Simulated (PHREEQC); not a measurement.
Part of a PHREEQC output (ion-association model, phreeqc.dat) (species under 1e-09 mol/kgw left out):

```
Initial solution 1.

-----------------------------Solution composition------------------------------

	Elements           Molality       Moles

	Cl                5.094e-01   5.094e-01
	Cu(2)             2.400e-01   2.400e-01
	Na                4.000e-04   4.000e-04

----------------------------Description of solution----------------------------

                                       pH  =   1.659      Charge balance
                                       pe  =   4.000
    Specific Conductance (µS/cm,  25°C)  = 39974
                        Density (g/cm³)  =   1.02620
                               Volume (L)  =   1.00696
                        Activity of water  =   0.988
                 Ionic strength (mol/kgw)  =   6.325e-01
                       Mass of water (kg)  =   1.000e+00
                 Total alkalinity (eq/kg)  =  -2.900e-02
                       Temperature (°C)  =  25.00
                  Electrical balance (eq)  =   3.451e-10
 Percent error, 100*(Cat-|An|)/(Cat+|An|)  =   0.00
                               Iterations  =   7
                                  Total H  = 1.110414e+02
                                  Total O  = 5.550622e+01

----------------------------Distribution of species----------------------------

                                               Log       Log       Log    mole V
   Species          Molality    Activity  Molality  Activity     Gamma  cm³/mol

   H+              2.900e-02   2.195e-02    -1.538    -1.659    -0.121      0.00
   H2O             5.551e+01   9.878e-01     1.744    -0.005     0.000     18.07
Cl            5.094e-01
   Cl-             4.488e-01   2.848e-01    -0.348    -0.545    -0.197     18.77
   CuCl+           5.190e-02   3.287e-02    -1.285    -1.483    -0.198      1.83
   CuCl2           4.347e-03   5.029e-03    -2.362    -2.299     0.063     31.02
   CuCl3-          8.024e-06   5.082e-06    -5.096    -5.294    -0.198     (0)
   CuCl4-2         3.666e-08   7.255e-09    -7.436    -8.139    -0.704     (0)
Cu(2)         2.400e-01
   Cu+2            1.837e-01   4.288e-02    -0.736    -1.368    -0.632    -25.34
   CuCl+           5.190e-02   3.287e-02    -1.285    -1.483    -0.198      1.83
   CuCl2           4.347e-03   5.029e-03    -2.362    -2.299     0.063     31.02
   CuCl3-          8.024e-06   5.082e-06    -5.096    -5.294    -0.198     (0)
   CuCl4-2         3.666e-08   7.255e-09    -7.436    -8.139    -0.704     (0)
   CuOH+           3.047e-08   1.930e-08    -7.516    -7.714    -0.198     (0)
Na            4.000e-04
   Na+             4.000e-04   2.868e-04    -3.398    -3.542    -0.144     -0.53

------------------------------Saturation indices-------------------------------

  Phase               SI** log IAP   log K(298 K,   1 atm)

  H2(g)           -11.37    -14.47   -3.10  H2
  H2O(g)           -1.51     -0.01    1.50  H2O
  Halite           -5.66     -4.09    1.57  NaCl
  O2(g)           -60.56    -63.46   -2.89  O2

**For a gas, SI = log10(fugacity). Fugacity = pressure * phi / 1 atm.
  For ideal gases, phi = 1.
```

### Question
What share of the Cu does its main species hold, and what mean charge does dissolved Cu carry?

### Answer
Cu+2 holds 77 % of the Cu; over all its species the charge per Cu is 1.75.

This is a speciation only: nothing precipitates in the calculation. Complexes and solids missing from the database can't appear. Rows of some solids may be left out of the saturation table. The pe isn't typed and stays at its default of 4, so the indices of metals, sulfur and redox gases mean little. The printed conductance leaves out ions that have no diffusion coefficient in the database.
